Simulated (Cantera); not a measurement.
Feed: 1 mol TiCl4, 1.9 mol N2, 8.2 mol H2, held at 398 Torr.

Cantera equilibrium calculation (NASA polynomials, part measured and part estimated; ideal gas, pure solids and liquids). Candidate condensed phases: NH4Cl, Ti, TiCl2, TiCl3, TiCl4, TiN; 17 gas species. The tables' values for TiCl2 are old estimates; treat these amounts as uncertain. TiN: taken at fixed stoichiometry. The numbers say what is thermodynamically allowed, not how fast it happens.

At 1850 K, list the 5 most abundant gas species with their mole fractions, and the condensed phases.

H2 0.562, HCl 0.289, N2 0.130, TiCl3 0.0152, TiCl4 0.00202. Condensed: TiN(s).
